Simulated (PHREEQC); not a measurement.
Predominance of Mn at 25 °C: total Mn 2e-06 mol/kgw, in an inert sodium salt; pH is set by adding NaOH or an inert acid, and the ionic strength runs from 0.0010 to 0.53 mol/kgw over the map. No CO2 enters from the air. The second axis is log10 of total C(4) in mol/kgw; Mn is present as Mn(2), closed to oxygen. The run lets Rhodochrosite, Pyrochroite precipitate or redissolve, and no other solid.  Each point names the form that holds most of the Mn.

The numbers come from PHREEQC with the ion-association model, wateq4f.dat.

```
log total C(4) | pH from 1 to 13 in steps of 1
    -1 | a a a a a d d b b b b b c
 -1.33 | a a a a a a d b b b b b c
 -1.67 | a a a a a a a b b b b b c
    -2 | a a a a a a a b b b b c c
 -2.33 | a a a a a a a a b b b c c
 -2.67 | a a a a a a a a b b b c c
    -3 | a a a a a a a a b b b c c
 -3.33 | a a a a a a a a b b b c c
 -3.67 | a a a a a a a a a b b c c
    -4 | a a a a a a a a a b b c c
 -4.33 | a a a a a a a a a a c c c
 -4.67 | a a a a a a a a a a c c c
    -5 | a a a a a a a a a a c c c
```

Key: a = Mn+2, b = Rhodochrosite (solid), c = Pyrochroite (solid), d = MnHCO3+.

Phases and species missing from the database can't appear, and slow reactions may keep a real system off this map.
